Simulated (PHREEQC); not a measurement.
PHREEQC input (ion-association model, wateq4f.dat):

```
SOLUTION_SPECIES
  PO4-3 + 3H+ = H3PO4  # constants of phreeqc.dat
    -log_k 21.721
    -delta_h -10.1 kJ
SOLUTION 1
  temp 25
  units mmol/kgw
  pH 7 charge
  F 58.1
  Si 9.5
  As(5) 26
  Cl 2.1
  P 9.2
END
```

Output:

```
Initial solution 1.

-----------------------------Solution composition------------------------------

	Elements           Molality       Moles

	As(5)             2.600e-02   2.600e-02
	Cl                2.100e-03   2.100e-03
	F                 5.810e-02   5.810e-02
	P                 9.200e-03   9.200e-03
	Si                9.500e-03   9.500e-03

----------------------------Description of solution----------------------------

                                       pH  =   1.625      Charge balance
                                       pe  =   4.000
                        Activity of water  =   0.999
                 Ionic strength (mol/kgw)  =   3.610e-02
                       Mass of water (kg)  =   1.000e+00
                 Total alkalinity (eq/kg)  =  -9.540e-02
                       Temperature (°C)  =  25.00
                  Electrical balance (eq)  =  -1.110e-10
 Percent error, 100*(Cat-|An|)/(Cat+|An|)  =  -0.00
                               Iterations  =  10
                                  Total H  = 1.111463e+02
                                  Total O  = 5.565007e+01

----------------------------Distribution of species----------------------------

                                               Log       Log       Log    mole V
   Species          Molality    Activity  Molality  Activity     Gamma  cm³/mol

   H+              2.736e-02   2.372e-02    -1.563    -1.625    -0.062      0.00
   OH-             5.062e-13   4.215e-13   -12.296   -12.375    -0.080     (0)
   H2O             5.551e+01   9.986e-01     1.744    -0.001     0.000     18.07
As(5)         2.600e-02
   H3AsO4          2.074e-02   2.091e-02    -1.683    -1.680     0.004     (0)
   H2AsO4-         5.262e-03   4.418e-03    -2.279    -2.355    -0.076     (0)
   HAsO4-2         2.593e-08   1.289e-08    -7.586    -7.890    -0.304     (0)
   AsO4-3          5.864e-18   1.216e-18   -17.232   -17.915    -0.683     (0)
Cl            2.100e-03
   Cl-             2.100e-03   1.751e-03    -2.678    -2.757    -0.079     (0)
F             5.810e-02
   SiF6-2          8.738e-03   4.426e-03    -2.059    -2.354    -0.295     (0)
   HF              5.335e-03   5.379e-03    -2.273    -2.269     0.004     (0)
   F-              1.816e-04   1.512e-04    -3.741    -3.820    -0.080     (0)
   H2F2            7.478e-05   7.540e-05    -4.126    -4.123     0.004     (0)
   HF2-            3.748e-06   3.121e-06    -5.426    -5.506    -0.080     (0)
H(0)          7.901e-15
   H2              3.950e-15   3.983e-15   -14.403   -14.400     0.004     (0)
O(0)          0.000e+00
   O2              0.000e+00   0.000e+00   -63.585   -63.582     0.004     (0)
P             9.200e-03
   H3PO4           6.860e-03   6.917e-03    -2.164    -2.160     0.004     (0)
   H2PO4-          2.340e-03   1.981e-03    -2.631    -2.703    -0.072     (0)
   HPO4-2          1.024e-08   5.184e-09    -7.990    -8.285    -0.295     (0)
   PO4-3           4.553e-19   9.853e-20   -18.342   -19.006    -0.665     (0)
Si            9.500e-03
   SiF6-2          8.738e-03   4.426e-03    -2.059    -2.354    -0.295     (0)
   H4SiO4          7.622e-04   7.686e-04    -3.118    -3.114     0.004     (0)
   H3SiO4-         5.712e-12   4.778e-12   -11.243   -11.321    -0.078     (0)
   H2SiO4-2        2.671e-23   1.370e-23   -22.573   -22.863    -0.290     (0)

------------------------------Saturation indices-------------------------------

  Phase               SI** log IAP   log K(298 K,   1 atm)

  As2O5(cr)       -11.59     -3.36    8.23  As2O5
  Chalcedony        0.44     -3.11   -3.55  SiO2
  Cristobalite      0.47     -3.11   -3.59  SiO2
  H2(g)           -11.25    -14.40   -3.15  H2
  H2O(g)           -1.51     -0.00    1.51  H2O
  O2(g)           -60.69    -63.58   -2.89  O2
  Quartz            0.87     -3.11   -3.98  SiO2
  Silicagel        -0.10     -3.11   -3.02  SiO2
  SiO2(a)          -0.40     -3.11   -2.71  SiO2

**For a gas, SI = log10(fugacity). Fugacity = pressure * phi / 1 atm.
  For ideal gases, phi = 1.
```

Precipitation was switched off in this run. Saturation is exceeded, for instance for Quartz (slow to form), Chalcedony (slow to form); the values hold only as long as no solid forms. Complexes and solids missing from the database can't appear. H3PO4, which wateq4f.dat lacks, is added to it with the constant of phreeqc.dat. SiF6-2 is the database's only silicon fluoride. Rows of some solids may be left out of the saturation table. The pe isn't typed and stays at its default of 4, so the indices of metals, sulfur and redox gases mean little.
